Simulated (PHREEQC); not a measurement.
Part of a PHREEQC output (ion-association model, phreeqc.dat) (species under 1e-09 mol/kgw left out):

```
Initial solution 1.

-----------------------------Solution composition------------------------------

	Elements           Molality       Moles

	Ca                2.010e-03   2.010e-03
	Cl                1.300e-03   1.300e-03
	K                 7.770e-06   7.770e-06
	Mg                9.620e-04   9.620e-04
	Na                5.135e-04   5.135e-04  Charge balance
	Pb                1.570e-04   1.570e-04
	S(6)              5.580e-03   5.580e-03
	Sr                2.160e-04   2.160e-04

----------------------------Description of solution----------------------------

                                       pH  =   2.580
                                       pe  =   9.700
    Specific Conductance (µS/cm,  90°C)  = 4856
                        Density (g/cm³)  =   0.96593
                               Volume (L)  =   1.03605
                        Activity of water  =   1.000
                 Ionic strength (mol/kgw)  =   1.315e-02
                       Mass of water (kg)  =   1.000e+00
                 Total alkalinity (eq/kg)  =  -5.249e-03
                       Temperature (°C)  =  90.00
                  Electrical balance (eq)  =   2.258e-15
 Percent error, 100*(Cat-|An|)/(Cat+|An|)  =   0.00
                               Iterations  =   7
                                  Total H  = 1.110177e+02
                                  Total O  = 5.552854e+01

----------------------------Distribution of species----------------------------

                                               Log       Log       Log    mole V
   Species          Molality    Activity  Molality  Activity     Gamma  cm³/mol

   H+              2.949e-03   2.630e-03    -2.530    -2.580    -0.050      0.00
   H2O             5.551e+01   9.998e-01     1.744    -0.000     0.000     18.66
Ca            2.010e-03
   Ca+2            1.619e-03   9.701e-04    -2.791    -3.013    -0.222    -18.84
   CaSO4           3.646e-04   3.657e-04    -3.438    -3.437     0.001      8.76
   CaHSO4+         2.651e-05   2.321e-05    -4.577    -4.634    -0.058     (0)
Cl            1.300e-03
   Cl-             1.289e-03   1.126e-03    -2.890    -2.948    -0.059     16.97
   PbCl+           1.117e-05   9.778e-06    -4.952    -5.010    -0.058      9.16
   PbCl2           6.422e-09   6.441e-09    -8.192    -8.191     0.001     37.74
K             7.770e-06
   K+              7.580e-06   6.619e-06    -5.120    -5.179    -0.059     10.12
   KSO4-           1.905e-07   1.677e-07    -6.720    -6.776    -0.055     33.70
Mg            9.620e-04
   Mg+2            5.362e-04   3.244e-04    -3.271    -3.489    -0.218    -24.23
   MgSO4           4.258e-04   4.271e-04    -3.371    -3.370     0.001      7.11
Na            5.135e-04
   Na+             5.084e-04   4.461e-04    -3.294    -3.351    -0.057      0.34
   NaSO4-          5.062e-06   4.455e-06    -5.296    -5.351    -0.055      8.37
Pb            1.570e-04
   Pb+2            9.897e-05   5.807e-05    -4.004    -4.236    -0.232    -16.74
   PbSO4           4.626e-05   4.640e-05    -4.335    -4.333     0.001     (0)
   PbCl+           1.117e-05   9.778e-06    -4.952    -5.010    -0.058      9.16
   Pb(SO4)2-2      5.896e-07   3.460e-07    -6.229    -6.461    -0.232     (0)
   PbCl2           6.422e-09   6.441e-09    -8.192    -8.191     0.001     37.74
S(6)          5.580e-03
   SO4-2           2.386e-03   1.421e-03    -2.622    -2.847    -0.225     14.59
   HSO4-           2.273e-03   1.990e-03    -2.643    -2.701    -0.058     41.20
   MgSO4           4.258e-04   4.271e-04    -3.371    -3.370     0.001      7.11
   CaSO4           3.646e-04   3.657e-04    -3.438    -3.437     0.001      8.76
   SrSO4           5.126e-05   5.142e-05    -4.290    -4.289     0.001     25.50
   PbSO4           4.626e-05   4.640e-05    -4.335    -4.333     0.001     (0)
   CaHSO4+         2.651e-05   2.321e-05    -4.577    -4.634    -0.058     (0)
   NaSO4-          5.062e-06   4.455e-06    -5.296    -5.351    -0.055      8.37
   Pb(SO4)2-2      5.896e-07   3.460e-07    -6.229    -6.461    -0.232     (0)
   KSO4-           1.905e-07   1.677e-07    -6.720    -6.776    -0.055     33.70
Sr            2.160e-04
   Sr+2            1.647e-04   9.902e-05    -3.783    -4.004    -0.221    -19.10
   SrSO4           5.126e-05   5.142e-05    -4.290    -4.289     0.001     25.50

------------------------------Saturation indices-------------------------------

  Phase               SI** log IAP   log K(363 K,   1 atm)

  Anglesite         0.42     -7.08   -7.51  PbSO4
  Celestite         0.22     -6.85   -7.08  SrSO4
  Gypsum           -1.07     -5.86   -4.79  CaSO4:2H2O
  H2(g)           -24.82    -27.94   -3.12  H2
  H2O(g)           -0.16     -0.00    0.16  H2O
  Halite           -7.91     -6.30    1.61  NaCl
  O2(g)           -16.16    -19.28   -3.11  O2
  Pb(OH)2          -5.39      0.92    6.31  Pb(OH)2
  Sylvite          -9.29     -8.13    1.17  KCl

**For a gas, SI = log10(fugacity). Fugacity = pressure * phi / 1 atm.
  For ideal gases, phi = 1.
```

**Question.** What share of the S does its main species hold, and what mean charge does dissolved S carry?

**Answer.** SO4-2 holds 43 % of the S; over all its species the charge per S is -1.26.

This is a speciation only: nothing precipitates in the calculation. The solution is supersaturated, for example in Anglesite, Celestite, so a real one may precipitate; this is no full list. Constants without temperature data keep their 25 °C values here. Rows of some solids may be left out of the saturation table. Solids whose constants lack an enthalpy keep their 25 °C log K in the table.
